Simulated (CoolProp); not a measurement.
The fluid at 298.15 K and 0.0555 MPa flows at 0.17 m/s in a round tube of 10 mm bore and 1.5 µm roughness, fully developed (64/Re and Nu = 3.66 if laminar; Colebrook and Gnielinski if turbulent). The same conditions are run with several fluids, on thermodynamics alone (safety and materials aside).

The numbers come from the reference Helmholtz-energy equation of state of each fluid (R123: Younglove 1994; R152A: Outcalt 1996; CHF3 (R23): Penoncello 2003; R245fa: Akasaka 2015; R407C: Lemmon 2003) in CoolProp. Blends and air are pseudo-pure fits.

Rank R123, R152A, CHF3 (R23), R245fa, R407C by Reynolds number, highest first.

R123 (554), R245fa (441), R407C (270), R152A (229), CHF3 (R23) (179)

```tsv
fluid	Darcy friction factor	pressure drop (Pa/m)	heat-transfer coefficient (W/(m² K))	mass flow (kg/h)
R123	0.115	0.585	3.36	0.169
R152A	0.280	0.605	5.17	0.0719
CHF3 (R23)	0.357	0.811	4.97	0.0757
R245fa	0.145	0.643	5.74	0.147
R407C	0.237	0.667	4.83	0.0936
```

Transport values come from each fluid's own correlations; those of R152A, R245fa are estimates that may be off by 10 % or more.
